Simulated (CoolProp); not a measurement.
A single-stage vapour-compression cycle with the fluid: evaporating at 225.15 K (dew point), condensing at 267.15 K (bubble point), superheat 5 K, subcooling 5 K, compressor efficiency 0.65, no pressure losses. The same conditions are run with several fluids, on thermodynamics alone (safety and materials aside).

Model: reference Helmholtz-energy equation of state of each fluid (ammonia: Gao 2020; CHF3 (R23): Penoncello 2003; C3F8 (R218): Lemmon 2006; 1-butene: Lemmon 2005; hydrogen sulfide: Lemmon 2006; R507A: Lemmon 2003), in CoolProp. Blends and air are pseudo-pure fits.

```
fluid             cooling COP  pressure ratio  discharge temperature (K)  refrigerating effect (kJ/kg)  volumetric capacity (kJ/m³)
----------------  -----------  --------------  -------------------------  ----------------------------  ---------------------------
ammonia                  2.88            7.44                        [?]                           [?]                          521
CHF3 (R23)               2.72            4.07                      323.2                           159                         3390
C3F8 (R218)               [?]             [?]                      273.1                           [?]                          456
1-butene                 3.12            7.33                      313.1                           358                          [?]
hydrogen sulfide          [?]            4.74                      389.6                           462                         1550
R507A                    2.98            5.40                      300.7                           154                          791
```

Question: Complete the blanks.

Answer: 
- ammonia, discharge temperature (K): 432.7
- ammonia, refrigerating effect (kJ/kg): 1260
- C3F8 (R218), cooling COP: 2.81
- C3F8 (R218), pressure ratio: 5.73
- C3F8 (R218), refrigerating effect (kJ/kg): 75.8
- 1-butene, volumetric capacity (kJ/m³): 149
- hydrogen sulfide, cooling COP: 2.93
